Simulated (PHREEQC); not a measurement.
Part of a PHREEQC output (ion-association model, phreeqc.dat) (species under 1e-09 mol/kgw left out):

```
Initial solution 1.

-----------------------------Solution composition------------------------------

	Elements           Molality       Moles

	F                 7.487e-02   7.487e-02
	N(-3)             8.700e-04   8.700e-04
	Si                1.600e-05   1.600e-05

----------------------------Description of solution----------------------------

                                       pH  =   2.154      Charge balance
                                       pe  =   4.000
    Specific Conductance (µS/cm,  25°C)  = 2908
                        Density (g/cm³)  =   0.99770
                               Volume (L)  =   1.00382
                        Activity of water  =   0.999
                 Ionic strength (mol/kgw)  =   8.522e-03
                       Mass of water (kg)  =   1.000e+00
                 Total alkalinity (eq/kg)  =  -7.400e-02
                       Temperature (°C)  =  25.00
                  Electrical balance (eq)  =  -7.047e-19
 Percent error, 100*(Cat-|An|)/(Cat+|An|)  =  -0.00
                               Iterations  =  15
                                  Total H  = 1.110898e+02
                                  Total O  = 5.550622e+01

----------------------------Distribution of species----------------------------

                                               Log       Log       Log    mole V
   Species          Molality    Activity  Molality  Activity     Gamma  cm³/mol

   H+              7.636e-03   7.012e-03    -2.117    -2.154    -0.037      0.00
   H2O             5.551e+01   9.986e-01     1.744    -0.001     0.000     18.07
F             7.487e-02
   HF              6.462e-02   6.474e-02    -1.190    -1.189     0.001     12.50
   F-              6.790e-03   6.156e-03    -2.168    -2.211    -0.043     -1.26
   HF2-            1.684e-03   1.529e-03    -2.774    -2.816    -0.042     22.12
   SiF6-2          1.600e-05   1.098e-05    -4.796    -4.959    -0.164     42.80
N(-3)         8.700e-04
   NH4+            8.700e-04   7.866e-04    -3.060    -3.104    -0.044     18.01
Si            1.600e-05
   SiF6-2          1.600e-05   1.098e-05    -4.796    -4.959    -0.164     42.80

------------------------------Saturation indices-------------------------------

  Phase               SI** log IAP   log K(298 K,   1 atm)

  Chalcedony       -9.71    -13.26   -3.55  SiO2
  H2(g)           -12.36    -15.46   -3.10  H2
  H2O(g)           -1.50     -0.00    1.50  H2O
  NH3(g)          -11.99    -10.19    1.80  NH3
  O2(g)           -58.57    -61.46   -2.89  O2
  Quartz           -9.28    -13.26   -3.98  SiO2
  SiO2(a)         -10.55    -13.26   -2.71  SiO2

**For a gas, SI = log10(fugacity). Fugacity = pressure * phi / 1 atm.
  For ideal gases, phi = 1.
```

**Question.** What share of the F does its main species hold, and what mean charge does dissolved F carry?

**Answer.** HF holds 86 % of the F; over all its species the charge per F is -0.11.

No solid was allowed to form. Species that the database lacks are ignored. SiF6-2 is the database's only silicon fluoride. Rows of some solids may be left out of the saturation table. The pe isn't typed and stays at its default of 4, so the indices of metals, sulfur and redox gases mean little. The printed conductance leaves out ions that have no diffusion coefficient in the database.
